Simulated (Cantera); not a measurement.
An isothermal, constant-pressure homogeneous reactor starts with C2H4 : O2 : N2 = 0.03 : 0.0021 : 1 (molar parts), equivalence ratio 43, at 1298 K and 2.50 bar.

Detailed kinetics in Cantera: GRI-Mech 3.0 (53 species, 325 reactions). GRI-Mech 3.0 was tuned for natural gas; its chemistry of ethylene as a main component is partial and can be far from experiment. GRI-Mech 3.0 stops at C3 and has no aromatics, soot or wall deposition, so with more carbon than oxygen in the feed, carbon stays in small species such as C2H2 where larger ones or solid carbon would form.

x: mole fraction; the columns are a selection and need not sum to one.

| t (s) | x C2H4 | x O2 | x CO2 | x CH2 | x CO | x C2H |
|---|---|---|---|---|---|---|
| 0.000500 | 0.0258 | 0.000985 | 1.20e-5 | 4.44e-7 | 0.00109 | 4.65e-9 |
| 0.000978 | 0.0237 | 0.000482 | 2.21e-5 | 2.28e-7 | 0.00190 | 2.28e-9 |
| 0.00191 | 0.0220 | (withheld) | 2.69e-5 | (withheld) | (withheld) | (withheld) |
| 0.00374 | 0.0203 | 0.000107 | 2.90e-5 | 3.53e-8 | 0.00277 | 6.87e-10 |
| 0.00732 | 0.0185 | 4.48e-5 | 3.00e-5 | 1.48e-8 | 0.00301 | 4.68e-10 |
| 0.0143 | 0.0163 | 1.59e-5 | 3.05e-5 | 6.17e-9 | 0.00320 | 3.46e-10 |
| 0.0280 | 0.0139 | 4.56e-6 | 3.06e-5 | 2.20e-9 | 0.00333 | 2.60e-10 |
| 0.0548 | 0.0113 | 1.00e-6 | 3.07e-5 | 5.74e-10 | 0.00340 | 1.97e-10 |
| 0.107 | (withheld) | (withheld) | 3.07e-5 | 8.72e-11 | 0.00341 | 1.60e-10 |
| 0.210 | 0.00610 | 9.93e-9 | 3.07e-5 | 1.02e-11 | 0.00341 | 1.43e-10 |
| 0.410 | 0.00437 | 1.64e-10 | 3.08e-5 | 5.51e-12 | 0.00341 | 1.29e-10 |
| 0.802 | 0.00370 | <1e-12 | 3.10e-5 | 4.81e-12 | 0.00341 | 1.19e-10 |
| 1.57 | 0.00357 | <1e-12 | 3.13e-5 | 4.68e-12 | 0.00341 | 1.12e-10 |
| 3.07 | 0.00348 | <1e-12 | 3.20e-5 | 4.59e-12 | 0.00341 | 1.03e-10 |
| 6.00 | 0.00335 | <1e-12 | 3.32e-5 | 4.40e-12 | 0.00341 | 9.05e-11 |

Q: What belongs in the gaps?

A: 
- 0.00191, x O2: 0.000232
- 0.00191, x CH2: 8.97e-8
- 0.00191, x CO: 0.00242
- 0.00191, x C2H: 1.16e-9
- 0.107, x C2H4: 0.00860
- 0.107, x O2: 1.48e-7
